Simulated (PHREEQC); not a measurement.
0.035 mol of Pyrite (FeS2) reacts with 1 kg of water holding 0.008 mol/kgw NaOH at 25 °C by the database's rate law, with log area 0.9 (m² per mol), exponents 0.67, 0.5 (O2) and -0.11 (H+). O2 is buffered at 0.21 atm. CO2 from the air is kept out. Solids allowed: Fe(OH)3(a). Others were left out.

The series has 16 steps of time (s), from 1000 to 1000000.

Equilibrium calculation in PHREEQC: ion-association model, phreeqc.dat.

Q: Which solids form, in which order, and at which step of the series does each first stand?

A: Fe(OH)3(a) from time = 39800 s (pH 11.85).
